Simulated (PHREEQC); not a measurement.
PHREEQC input (ion-association model, phreeqc.dat):

```
SOLUTION_MASTER_SPECIES
  Tma  Tma+  0  Tma  74.145  # tetramethylammonium, taken as a free cation
SOLUTION_SPECIES
  Tma+ = Tma+
    -log_k 0
    -gamma 4.0 0
SOLUTION 1
  temp 25
  units mol/kgw
  pH 7 charge
  Na 0.059
  Si 0.00052
  Cl 0.00032
  Tma 0.00032
END
```

Output (species under 1e-08 mol/kgw left out):

```
Initial solution 1.

-----------------------------Solution composition------------------------------

	Elements           Molality       Moles

	Cl                3.200e-04   3.200e-04
	Na                5.900e-02   5.900e-02
	Si                5.200e-04   5.200e-04
	Tma               3.200e-04   3.200e-04

----------------------------Description of solution----------------------------

                                       pH  =  12.664      Charge balance
                                       pe  =   4.000
    Specific Conductance (µS/cm,  25°C)  = 12504
                        Density (g/cm³)  =   0.99975
                               Volume (L)  =   1.00269
                        Activity of water  =   0.998
                 Ionic strength (mol/kgw)  =   5.951e-02
                       Mass of water (kg)  =   1.000e+00
                 Total alkalinity (eq/kg)  =   5.900e-02
                       Temperature (°C)  =  25.00
                  Electrical balance (eq)  =  -1.042e-15
 Percent error, 100*(Cat-|An|)/(Cat+|An|)  =  -0.00
                               Iterations  =  10
                                  Total H  = 1.110721e+02
                                  Total O  = 5.556659e+01

----------------------------Distribution of species----------------------------

                                               Log       Log       Log    mole V
   Species          Molality    Activity  Molality  Activity     Gamma  cm³/mol

   OH-             5.829e-02   4.661e-02    -1.234    -1.332    -0.097     -3.84
   H2O             5.551e+01   9.980e-01     1.744    -0.001     0.000     18.07
Cl            3.200e-04
   Cl-             3.200e-04   2.569e-04    -3.495    -3.590    -0.095     18.27
Na            5.900e-02
   Na+             5.900e-02   4.808e-02    -1.229    -1.318    -0.089     -1.18
Si            5.200e-04
   H3SiO4-         3.326e-04   2.678e-04    -3.478    -3.572    -0.094     28.17
   H2SiO4-2        1.870e-04   8.404e-05    -3.728    -4.076    -0.347     (0)
   H4SiO4          3.882e-07   3.936e-07    -6.411    -6.405     0.006     52.08
Tma           3.200e-04
   Tma+            3.200e-04   2.576e-04    -3.495    -3.589    -0.094     (0)

------------------------------Saturation indices-------------------------------

  Phase               SI** log IAP   log K(298 K,   1 atm)

  Chalcedony       -2.85     -6.40   -3.55  SiO2
  H2(g)           -33.38    -36.48   -3.10  H2
  H2O(g)           -1.50     -0.00    1.50  H2O
  Halite           -6.48     -4.91    1.57  NaCl
  O2(g)           -16.53    -19.43   -2.89  O2
  Quartz           -2.42     -6.40   -3.98  SiO2
  SiO2(a)          -3.69     -6.40   -2.71  SiO2

**For a gas, SI = log10(fugacity). Fugacity = pressure * phi / 1 atm.
  For ideal gases, phi = 1.
```

No solid was allowed to form. (CH3)4N+ isn't in the database: it is added as a free cation with an ion size of 4 Å. Rows of some solids may be left out of the saturation table. The pe isn't typed and stays at its default of 4, so the indices of metals, sulfur and redox gases mean little.
